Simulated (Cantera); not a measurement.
# Counterflow diffusion flame

A counterflow diffusion flame at 1.20 bar, nozzles 20 mm apart: fuel side 63.7 % C2H4, 36.3 % N2 at 500 K, oxidiser side 24.0 % O2, 76.0 % N2 at 500 K, fuel mass flux 1.2 times the oxidiser's; mixture-averaged transport, no radiation.

Computed with Cantera and GRI-Mech 3.0 (53 species, 325 reactions). GRI-Mech 3.0 was tuned for natural gas; its chemistry of ethylene as a main component is partial and can be far from experiment. GRI-Mech 3.0 has no aromatics or soot, which form on the fuel side of real flames. The maximum strain rate includes the flame's own expansion and is several times the mean.

```json
[
 {"oxidiser flux (kg/m²/s)": "0.3", "max strain (1/s)": "223", "mean strain (1/s)": "40.2", "T max (K)": "2330", "peak x OH": "0.0107", "peak x H": "0.00529", "peak x NO": "0.000619", "peak x CO": "0.113", "peak x C2H2": "0.0828"},
 {"oxidiser flux (kg/m²/s)": "0.42", "max strain (1/s)": "303", "mean strain (1/s)": "56.2", "T max (K)": "2311", "peak x OH": "0.0108", "peak x H": "0.00561", "peak x NO": "0.000578", "peak x CO": "0.111", "peak x C2H2": "0.0822"},
 {"oxidiser flux (kg/m²/s)": "0.58", "max strain (1/s)": "409", "mean strain (1/s)": "77.7", "T max (K)": "2294", "peak x OH": "0.0107", "peak x H": "0.00592", "peak x NO": "0.000543", "peak x CO": "0.109", "peak x C2H2": "0.0815"},
 {"oxidiser flux (kg/m²/s)": "0.81", "max strain (1/s)": "559", "mean strain (1/s)": "108", "T max (K)": "2277", "peak x OH": "0.0107", "peak x H": "0.00625", "peak x NO": "0.000511", "peak x CO": "0.107", "peak x C2H2": "0.0809"},
 {"oxidiser flux (kg/m²/s)": "1.1", "max strain (1/s)": "744", "mean strain (1/s)": "147", "T max (K)": "2264", "peak x OH": "0.0107", "peak x H": "0.00660", "peak x NO": "0.000484", "peak x CO": "0.106", "peak x C2H2": "0.0804"},
 {"oxidiser flux (kg/m²/s)": "1.6", "max strain (1/s)": "1060", "mean strain (1/s)": "214", "T max (K)": "2242", "peak x OH": "0.0106", "peak x H": "0.00697", "peak x NO": "0.000441", "peak x CO": "0.104", "peak x C2H2": "0.0793"},
 {"oxidiser flux (kg/m²/s)": "2.2", "max strain (1/s)": "1420", "mean strain (1/s)": "295", "T max (K)": "2223", "peak x OH": "0.0104", "peak x H": "0.00728", "peak x NO": "0.000402", "peak x CO": "0.103", "peak x C2H2": "0.0781"},
 {"oxidiser flux (kg/m²/s)": "3", "max strain (1/s)": "1900", "mean strain (1/s)": "402", "T max (K)": "2202", "peak x OH": "0.0102", "peak x H": "0.00756", "peak x NO": "0.000361", "peak x CO": "0.102", "peak x C2H2": "0.0769"}
]
```
x: mole fraction; the columns are a selection and need not sum to one.
